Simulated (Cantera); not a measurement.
A Cantera script and what it prints.

```python
import numpy as np
import cantera as ct

gas_names = [...]  # 151 gases of nasa_gas.yaml made of C, H, N, O, Si
cond_names = """
    C(gr) C6H6(L) C7H8(L) C8H18(L),n-octa H2O(s) H2O(L) Si(cr) Si(L) SiC(b) SiO2(Lqz) SiO2(hqz) SiO2(L)
    Si2N2O(s) Si3N4(a)
""".split()


# ... load() reads the species with a 1 bar reference pressure and builds the phases ...
atoms = {
    'HMDSO': {'Si': 2, 'C': 6, 'H': 18, 'O': 1},
    'NO': {'N': 1, 'O': 1},
}
top_T = {'C(gr)': 4500, 'SiC(b)': 3050, 'Si2N2O(s)': 2100, 'Si3N4(a)': 2400}  # K; cautious upper limits of use, not melting points


# ... equilibrate(T, P, feed) seeds the gas with the atoms and calls Mixture.equilibrate('TP', solver="vcs", rtol=1e-11, max_steps=5000) ...
results = []
feed = {'HMDSO': 1, 'NO': 0.21}  # mol
for P in [5, 13, 36, 98, 260, 710, 1900, 5100, 14000, 37000, 100000]:
    for T in [950, 975, 1000, 1025, 1050, 1075, 1100, 1125, 1150, 1175]:
        mix = equilibrate(T, P, feed)
        results.append((T, P, feed, dict(zip(mix.species_names, mix.species_moles))))

for T, P, feed, n in results:
    print(f"{T:7g} {P:10.4g}  " + (" + ".join(c for c in cond_names if n.get(c, 0) > 1e-12) or "gas only"))
```

It prints:

```
    950          5  C(gr) + SiC(b) + SiO2(hqz) + Si2N2O(s)
    975          5  C(gr) + SiC(b) + SiO2(hqz) + Si2N2O(s)
   1000          5  C(gr) + SiC(b) + SiO2(hqz) + Si2N2O(s)
   1025          5  C(gr) + SiC(b) + SiO2(hqz) + Si2N2O(s)
   1050          5  C(gr) + SiC(b) + SiO2(hqz) + Si2N2O(s)
   1075          5  C(gr) + SiC(b) + SiO2(hqz) + Si2N2O(s)
   1100          5  C(gr) + SiC(b) + SiO2(hqz) + Si2N2O(s)
   1125          5  C(gr) + SiC(b) + Si2N2O(s)
   1150          5  C(gr) + SiC(b) + Si2N2O(s)
   1175          5  C(gr) + SiC(b) + Si2N2O(s)
    950         13  C(gr) + SiC(b) + SiO2(hqz) + Si2N2O(s)
    975         13  C(gr) + SiC(b) + SiO2(hqz) + Si2N2O(s)
   1000         13  C(gr) + SiC(b) + SiO2(hqz) + Si2N2O(s)
   1025         13  C(gr) + SiC(b) + SiO2(hqz) + Si2N2O(s)
   1050         13  C(gr) + SiC(b) + SiO2(hqz) + Si2N2O(s)
   1075         13  C(gr) + SiC(b) + SiO2(hqz) + Si2N2O(s)
   1100         13  C(gr) + SiC(b) + SiO2(hqz) + Si2N2O(s)
   1125         13  C(gr) + SiC(b) + SiO2(hqz) + Si2N2O(s)
   1150         13  C(gr) + SiC(b) + Si2N2O(s)
   1175         13  C(gr) + SiC(b) + Si2N2O(s)
    950         36  C(gr) + SiC(b) + SiO2(hqz) + Si2N2O(s)
    975         36  C(gr) + SiC(b) + SiO2(hqz) + Si2N2O(s)
   1000         36  C(gr) + SiC(b) + SiO2(hqz) + Si2N2O(s)
   1025         36  C(gr) + SiC(b) + SiO2(hqz) + Si2N2O(s)
   1050         36  C(gr) + SiC(b) + SiO2(hqz) + Si2N2O(s)
   1075         36  C(gr) + SiC(b) + SiO2(hqz) + Si2N2O(s)
   1100         36  C(gr) + SiC(b) + SiO2(hqz) + Si2N2O(s)
   1125         36  C(gr) + SiC(b) + SiO2(hqz) + Si2N2O(s)
   1150         36  C(gr) + SiC(b) + SiO2(hqz) + Si2N2O(s)
   1175         36  C(gr) + SiC(b) + SiO2(hqz) + Si2N2O(s)
    950         98  C(gr) + SiC(b) + SiO2(hqz) + Si2N2O(s)
    975         98  C(gr) + SiC(b) + SiO2(hqz) + Si2N2O(s)
   1000         98  C(gr) + SiC(b) + SiO2(hqz) + Si2N2O(s)
   1025         98  C(gr) + SiC(b) + SiO2(hqz) + Si2N2O(s)
   1050         98  C(gr) + SiC(b) + SiO2(hqz) + Si2N2O(s)
   1075         98  C(gr) + SiC(b) + SiO2(hqz) + Si2N2O(s)
   1100         98  C(gr) + SiC(b) + SiO2(hqz) + Si2N2O(s)
   1125         98  C(gr) + SiC(b) + SiO2(hqz) + Si2N2O(s)
   1150         98  C(gr) + SiC(b) + SiO2(hqz) + Si2N2O(s)
   1175         98  C(gr) + SiC(b) + SiO2(hqz) + Si2N2O(s)
    950        260  C(gr) + SiC(b) + SiO2(hqz) + Si2N2O(s)
    975        260  C(gr) + SiC(b) + SiO2(hqz) + Si2N2O(s)
   1000        260  C(gr) + SiC(b) + SiO2(hqz) + Si2N2O(s)
   1025        260  C(gr) + SiC(b) + SiO2(hqz) + Si2N2O(s)
   1050        260  C(gr) + SiC(b) + SiO2(hqz) + Si2N2O(s)
   1075        260  C(gr) + SiC(b) + SiO2(hqz) + Si2N2O(s)
   1100        260  C(gr) + SiC(b) + SiO2(hqz) + Si2N2O(s)
   1125        260  C(gr) + SiC(b) + SiO2(hqz) + Si2N2O(s)
   1150        260  C(gr) + SiC(b) + SiO2(hqz) + Si2N2O(s)
   1175        260  C(gr) + SiC(b) + SiO2(hqz) + Si2N2O(s)
    950        710  C(gr) + SiC(b) + SiO2(hqz) + Si2N2O(s)
    975        710  C(gr) + SiC(b) + SiO2(hqz) + Si2N2O(s)
   1000        710  C(gr) + SiC(b) + SiO2(hqz) + Si2N2O(s)
   1025        710  C(gr) + SiC(b) + SiO2(hqz) + Si2N2O(s)
   1050        710  C(gr) + SiC(b) + SiO2(hqz) + Si2N2O(s)
   1075        710  C(gr) + SiC(b) + SiO2(hqz) + Si2N2O(s)
   1100        710  C(gr) + SiC(b) + SiO2(hqz) + Si2N2O(s)
   1125        710  C(gr) + SiC(b) + SiO2(hqz) + Si2N2O(s)
   1150        710  C(gr) + SiC(b) + SiO2(hqz) + Si2N2O(s)
   1175        710  C(gr) + SiC(b) + SiO2(hqz) + Si2N2O(s)
    950       1900  C(gr) + SiC(b) + SiO2(hqz) + Si2N2O(s)
    975       1900  C(gr) + SiC(b) + SiO2(hqz) + Si2N2O(s)
   1000       1900  C(gr) + SiC(b) + SiO2(hqz) + Si2N2O(s)
   1025       1900  C(gr) + SiC(b) + SiO2(hqz) + Si2N2O(s)
   1050       1900  C(gr) + SiC(b) + SiO2(hqz) + Si2N2O(s)
   1075       1900  C(gr) + SiC(b) + SiO2(hqz) + Si2N2O(s)
   1100       1900  C(gr) + SiC(b) + SiO2(hqz) + Si2N2O(s)
   1125       1900  C(gr) + SiC(b) + SiO2(hqz) + Si2N2O(s)
   1150       1900  C(gr) + SiC(b) + SiO2(hqz) + Si2N2O(s)
   1175       1900  C(gr) + SiC(b) + SiO2(hqz) + Si2N2O(s)
    950       5100  C(gr) + SiC(b) + SiO2(hqz) + Si2N2O(s)
    975       5100  C(gr) + SiC(b) + SiO2(hqz) + Si2N2O(s)
   1000       5100  C(gr) + SiC(b) + SiO2(hqz) + Si2N2O(s)
   1025       5100  C(gr) + SiC(b) + SiO2(hqz) + Si2N2O(s)
   1050       5100  C(gr) + SiC(b) + SiO2(hqz) + Si2N2O(s)
   1075       5100  C(gr) + SiC(b) + SiO2(hqz) + Si2N2O(s)
   1100       5100  C(gr) + SiC(b) + SiO2(hqz) + Si2N2O(s)
   1125       5100  C(gr) + SiC(b) + SiO2(hqz) + Si2N2O(s)
   1150       5100  C(gr) + SiC(b) + SiO2(hqz) + Si2N2O(s)
   1175       5100  C(gr) + SiC(b) + SiO2(hqz) + Si2N2O(s)
    950    1.4e+04  C(gr) + SiC(b) + SiO2(hqz) + Si2N2O(s)
    975    1.4e+04  C(gr) + SiC(b) + SiO2(hqz) + Si2N2O(s)
   1000    1.4e+04  C(gr) + SiC(b) + SiO2(hqz) + Si2N2O(s)
   1025    1.4e+04  C(gr) + SiC(b) + SiO2(hqz) + Si2N2O(s)
   1050    1.4e+04  C(gr) + SiC(b) + SiO2(hqz) + Si2N2O(s)
   1075    1.4e+04  C(gr) + SiC(b) + SiO2(hqz) + Si2N2O(s)
   1100    1.4e+04  C(gr) + SiC(b) + SiO2(hqz) + Si2N2O(s)
   1125    1.4e+04  C(gr) + SiC(b) + SiO2(hqz) + Si2N2O(s)
   1150    1.4e+04  C(gr) + SiC(b) + SiO2(hqz) + Si2N2O(s)
   1175    1.4e+04  C(gr) + SiC(b) + SiO2(hqz) + Si2N2O(s)
    950    3.7e+04  C(gr) + SiC(b) + SiO2(hqz) + Si2N2O(s)
    975    3.7e+04  C(gr) + SiC(b) + SiO2(hqz) + Si2N2O(s)
   1000    3.7e+04  C(gr) + SiC(b) + SiO2(hqz) + Si2N2O(s)
   1025    3.7e+04  C(gr) + SiC(b) + SiO2(hqz) + Si2N2O(s)
   1050    3.7e+04  C(gr) + SiC(b) + SiO2(hqz) + Si2N2O(s)
   1075    3.7e+04  C(gr) + SiC(b) + SiO2(hqz) + Si2N2O(s)
   1100    3.7e+04  C(gr) + SiC(b) + SiO2(hqz) + Si2N2O(s)
   1125    3.7e+04  C(gr) + SiC(b) + SiO2(hqz) + Si2N2O(s)
   1150    3.7e+04  C(gr) + SiC(b) + SiO2(hqz) + Si2N2O(s)
   1175    3.7e+04  C(gr) + SiC(b) + SiO2(hqz) + Si2N2O(s)
    950      1e+05  C(gr) + SiC(b) + SiO2(hqz) + Si2N2O(s)
    975      1e+05  C(gr) + SiC(b) + SiO2(hqz) + Si2N2O(s)
   1000      1e+05  C(gr) + SiC(b) + SiO2(hqz) + Si2N2O(s)
   1025      1e+05  C(gr) + SiC(b) + SiO2(hqz) + Si2N2O(s)
   1050      1e+05  C(gr) + SiC(b) + SiO2(hqz) + Si2N2O(s)
   1075      1e+05  C(gr) + SiC(b) + SiO2(hqz) + Si2N2O(s)
   1100      1e+05  C(gr) + SiC(b) + SiO2(hqz) + Si2N2O(s)
   1125      1e+05  C(gr) + SiC(b) + SiO2(hqz) + Si2N2O(s)
   1150      1e+05  C(gr) + SiC(b) + SiO2(hqz) + Si2N2O(s)
   1175      1e+05  C(gr) + SiC(b) + SiO2(hqz) + Si2N2O(s)
```

These are equilibrium values from Cantera (NASA tables, ideal gas, pure condensed phases), not measurements of a reactor. The feed counts by its element totals alone. Mutual solubility and eutectic melting of coexisting phases are not modelled. The tables hold silica as quartz up to 1696 K and as liquid above; real silica turns to tridymite and cristobalite and melts near 1996 K.
